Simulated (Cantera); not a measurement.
A Cantera script and what it prints.

```python
import numpy as np
import cantera as ct

gas_names = """
    C CCL CCL2 CCL3 CCL4 CH CHCL CHCL3 CH2 CH2CL2 CH3 CH3CL CH4 C2 C2CL2 C2CL4 C2CL6 C2H C2HCL
    C2H2,acetylene C2H2,vinylidene C2H3,vinyl C2H4 C2H5 C2H6 C3 C3H3,propargyl C3H4,allene C3H4,propyne
    C3H4,cyclo- C3H5,allyl C3H6,propylene C3H6,cyclo- C3H7,n-propyl C3H7,i-propyl C3H8 C4 C4H2
    C4H4,1,3-cyclo- C4H6,butadiene C4H6,2-butyne C4H6,cyclo- C4H8,1-butene C4H8,cis2-buten
    C4H8,tr2-butene C4H8,isobutene C4H8,cyclo- C4H9,n-butyl C4H9,i-butyl C4H9,s-butyl C4H9,t-butyl
    C4H10,isobutane C4H10,n-butane C5 C5H6,1,3cyclo- C5H8,cyclo- C5H10,1-pentene C5H10,cyclo-
    C5H11,pentyl C5H11,t-pentyl C5H12,n-pentane C5H12,i-pentane CH3C(CH3)2CH3 C6H2 C6H5,phenyl C6H6
    C6H10,cyclo- C6H12,1-hexene C6H12,cyclo- C6H13,n-hexyl C7H7,benzyl C7H8 C7H14,1-heptene
    C7H15,n-heptyl C7H16,n-heptane C8H8,styrene C8H10,ethylbenz C8H16,1-octene C8H17,n-octyl
    C8H18,isooctane C8H18,n-octane C9H19,n-nonyl C10H8,naphthale C10H21,n-decyl C12H9,o-bipheny
    C12H10,bipheny CL CL2 H HCL H2 Si SiC SiC2 SiC4H12 SiCL SiCL2 SiCL3 SiCL4 SiH SiHCL3 SiH2 SiH2CL2
    SiH3 SiH3CL SiH4 Si2 Si2C Si3
""".split()
cond_names = """
    C(gr) C6H6(L) C7H8(L) C8H18(L),n-octa Si(cr) Si(L) SiC(b)
""".split()


def load(file, names, dense=False):
    # The tables refer to 1 bar. Condensed volumes are neglected.
    table = {s.name: s for s in ct.Species.list_from_file(file)}
    out = []
    for n in names:
        d = dict(table[n].input_data)
        d["thermo"] = dict(d["thermo"], **{"reference-pressure": 1e5})
        if dense:
            d["equation-of-state"] = {"model": "constant-volume", "density": "1e6 g/cm^3"}
        out.append(ct.Species.from_dict(d))
    return out


gas = ct.Solution(thermo="ideal-gas", species=load("nasa_gas.yaml", gas_names))
cond = {s.name: ct.Solution(thermo="fixed-stoichiometry", species=[s], name=s.name)
        for s in load("nasa_condensed.yaml", cond_names, dense=True)}
atoms = {
    'CH3SiCl3': {'C': 1, 'H': 3, 'Si': 1, 'CL': 3},
    'C3H8': {'C': 3, 'H': 8},
    'H2': {'H': 2},
}
top_T = {'C(gr)': 4500, 'SiC(b)': 3050}  # K; cautious upper limits of use, not melting points


def equilibrate(T, P, feed):
    n = {}
    for name, mol in feed.items():
        for a, k in atoms[name].items():
            n[a] = n.get(a, 0.0) + k * mol
    gas.TPX = T, P, n
    mass = sum(n.values()) * gas.mean_molecular_weight
    gas.equilibrate("TP")
    valid = [c for c in cond.values() if c.min_temp <= T <= top_T.get(c.name, c.max_temp)]
    mix = ct.Mixture([(gas, mass / gas.mean_molecular_weight)] + [(c, 0.0) for c in valid])
    mix.T, mix.P = T, P
    mix.equilibrate("TP", solver="vcs", rtol=1e-11, max_steps=5000)
    return mix


results = []
feed = {'CH3SiCl3': 1, 'C3H8': 0.53, 'H2': 3.5}  # mol
T = 1925  # K
for P in [100, 270, 720, 1900, 5200, 14000, 37000, 100000]:
    mix = equilibrate(T, P, feed)
    results.append((T, P, feed, dict(zip(mix.species_names, mix.species_moles))))

top = {s: max(r[3][s] / sum(r[3][g] for g in gas_names) for r in results) for s in gas_names}
cols = sorted((s for s in top if top[s] > 0.001), key=lambda s: -top[s])[:7]
seen = [c for c in cond_names if any(r[3].get(c, 0) > 1e-12 for r in results)]
print("log10 of partial pressures in bar; condensed amounts in mol")
print(f"{'P/Pa':>10s}" + "".join(f"{s[:9]:>10s}" for s in cols + seen))
for T, P, feed, n in results:
    ng = sum(n[g] for g in gas_names)
    print(f"{P:10.4g}" + "".join(f"{np.log10(max(n[s] / ng * P / 1e5, 1e-99)):10.3f}" for s in cols)
          + "".join(f"{n.get(c, 0):10.4g}" for c in seen))
```

Output:

```
log10 of partial pressures in bar; condensed amounts in mol
      P/Pa        H2       HCL         H     SiCL2        CL     SiCL3     C(gr)    SiC(b)
       100    -3.188    -3.519    -4.614    -4.818    -5.068    -7.262     1.728     0.856
       270    -2.752    -3.081    -4.395    -4.377    -4.848    -6.601     1.725    0.8593
       720    -2.323    -2.651    -4.181    -3.946    -4.632    -5.954     1.725      0.86
      1900    -1.899    -2.227    -3.969    -3.522    -4.420    -5.318     1.725    0.8597
      5200    -1.461    -1.788    -3.750    -3.084    -4.201    -4.661     1.726    0.8586
   1.4e+04    -1.030    -1.358    -3.534    -2.655    -3.987    -4.018     1.728    0.8566
   3.7e+04    -0.607    -0.937    -3.323    -2.236    -3.777    -3.389     1.731    0.8533
     1e+05    -0.174    -0.508    -3.106    -1.811    -3.565    -2.751     1.735    0.8473
```

Cantera equilibrium calculation (NASA polynomials, part measured and part estimated; ideal gas, pure solids and liquids). The feed counts by its element totals alone. The tables' values for SiCl3, SiCl are old estimates; treat these amounts as uncertain.
